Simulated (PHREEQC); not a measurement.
PHREEQC input (ion-association model, phreeqc.dat):

```
SOLUTION_MASTER_SPECIES
  Tma  Tma+  0  Tma  74.145  # tetramethylammonium, taken as a free cation
SOLUTION_SPECIES
  Tma+ = Tma+
    -log_k 0
    -gamma 4.0 0
SOLUTION 1
  temp 65
  units mol/kgw
  pH 7 charge
  F 0.08
  Tma 0.001
  Na 0.079
END
```

Output (species under 1e-08 mol/kgw left out):

```
Initial solution 1.

-----------------------------Solution composition------------------------------

	Elements           Molality       Moles

	F                 8.000e-02   8.000e-02
	Na                7.900e-02   7.900e-02
	Tma               1.000e-03   1.000e-03

----------------------------Description of solution----------------------------

                                       pH  =   7.598      Charge balance
                                       pe  =   4.000
    Specific Conductance (µS/cm,  65°C)  = 13974
                        Density (g/cm³)  =   0.98398
                               Volume (L)  =   1.01974
                        Activity of water  =   0.997
                 Ionic strength (mol/kgw)  =   7.796e-02
                       Mass of water (kg)  =   1.000e+00
                 Total alkalinity (eq/kg)  =  -7.093e-14
                       Temperature (°C)  =  65.00
                  Electrical balance (eq)  =  -9.613e-12
 Percent error, 100*(Cat-|An|)/(Cat+|An|)  =  -0.00
                               Iterations  =   4
                                  Total H  = 1.110124e+02
                                  Total O  = 5.550622e+01

----------------------------Distribution of species----------------------------

                                               Log       Log       Log    mole V
   Species          Molality    Activity  Molality  Activity     Gamma  cm³/mol

   OH-             6.483e-06   4.963e-06    -5.188    -5.304    -0.116     -3.66
   H+              3.062e-08   2.526e-08    -7.514    -7.598    -0.084      0.00
   H2O             5.551e+01   9.973e-01     1.744    -0.001     0.000     18.37
F             8.000e-02
   F-              7.795e-02   5.967e-02    -1.108    -1.224    -0.116     -1.64
   NaF             2.038e-03   2.075e-03    -2.691    -2.683     0.008      8.23
   HF              4.808e-06   4.895e-06    -5.318    -5.310     0.008     13.65
   HF2-            1.644e-06   1.284e-06    -5.784    -5.892    -0.108     22.90
Na            7.900e-02
   Na+             7.696e-02   6.042e-02    -1.114    -1.219    -0.105      0.15
   NaF             2.038e-03   2.075e-03    -2.691    -2.683     0.008      8.23
Tma           1.000e-03
   Tma+            1.000e-03   7.725e-04    -3.000    -3.112    -0.112     (0)

------------------------------Saturation indices-------------------------------

  Phase               SI** log IAP   log K(338 K,   1 atm)

  H2(g)           -23.36    -26.50   -3.14  H2
  H2O(g)           -0.61     -0.00    0.61  H2O
  O2(g)           -24.93    -28.00   -3.08  O2

**For a gas, SI = log10(fugacity). Fugacity = pressure * phi / 1 atm.
  For ideal gases, phi = 1.
```

This is a speciation only: nothing precipitates in the calculation. (CH3)4N+ isn't in the database: it is added as a free cation with an ion size of 4 Å. Away from 25 °C the constants follow the database's enthalpies or fits; those with neither stay at their 25 °C values. Rows of some solids may be left out of the saturation table. The pe isn't typed and stays at its default of 4, so the indices of metals, sulfur and redox gases mean little. Solids whose constants lack an enthalpy keep their 25 °C log K in the table.
